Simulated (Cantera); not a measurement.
A Cantera script and what it prints.

```python
import numpy as np
import cantera as ct

gas_names = [...]  # 95 gases of nasa_gas.yaml made of C, F, H
cond_names = """
    C(gr) C6H6(L) C7H8(L) C8H18(L),n-octa
""".split()


# ... load() reads the species with a 1 bar reference pressure and builds the phases ...
atoms = {
    'CHF3': {'C': 1, 'H': 1, 'F': 3},
}
top_T = {'C(gr)': 4500}  # K; cautious upper limits of use, not melting points


# ... equilibrate(T, P, feed) seeds the gas with the atoms and calls Mixture.equilibrate('TP', solver="vcs", rtol=1e-11, max_steps=5000) ...
results = []
feed = {'CHF3': 1}  # mol
T = 2225  # K
P = 11000  # Pa
mix = equilibrate(T, P, feed)
results.append((T, P, feed, dict(zip(mix.species_names, mix.species_moles))))
x = sorted(zip(gas.X, gas.species_names), reverse=True)
print(f"T = {T:g} K  P = {P:g} Pa  gas = {mix.phase_moles(0):.4g} mol")
print("   x: " + "  ".join(f"{s} {v:.3e}" for v, s in x if v > 1e-06))
print("   condensed (mol): " + ("  ".join(f"{mix.phase(i).name} {mix.phase_moles(i):.4g}"
      for i in range(1, mix.n_phases) if mix.phase_moles(i) > 1e-12) or "none"))
```

It prints:

```
T = 2225 K  P = 11000 Pa  gas = 1.61 mol
   x: HF 6.210e-01  CF4 2.530e-01  CF2 8.974e-02  F 2.885e-02  CF3 7.036e-03  CF 3.615e-04  CHF3 1.449e-05  C2F4 8.123e-06  H 7.675e-06  C2F2 2.616e-06
   condensed (mol): C(gr) 0.4361
```

Cantera equilibrium calculation (NASA polynomials, part measured and part estimated; ideal gas, pure solids and liquids). Gases not in the tables: C2F6 and larger saturated fluorocarbons.
